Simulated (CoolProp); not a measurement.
The fluid at 298.15 K and 0.017 MPa is compressed adiabatically to 0.0288 MPa with isentropic efficiency 0.9. The same conditions are run with several fluids, on thermodynamics alone (safety and materials aside).

The numbers come from the reference Helmholtz-energy equation of state of each fluid (R236FA: Pan 2012; CF4 (R14): Platzer 1990; R410A: Lemmon 2003; dimethyl ether: Wu 2011; R1234ze(E): Thol 2016) in CoolProp. The equations of Platzer and Polt are older, rougher fits. Blends and air are pseudo-pure fits.

Rank R236FA, CF4 (R14), R410A, dimethyl ether, R1234ze(E) by work (kJ/kg), highest first.

dimethyl ether (32.5), R410A (20.7), CF4 (R14) (17.1), R1234ze(E) (13.0), R236FA (9.66)

| fluid | final temperature (K) | final density (kg/m³) |
|---|---|---|
| R236FA | 310.0 | 1.71 |
| CF4 (R14) | 322.2 | 0.947 |
| R410A | 323.4 | 0.780 |
| dimethyl ether | 320.5 | 0.500 |
| R1234ze(E) | 312.9 | 1.27 |
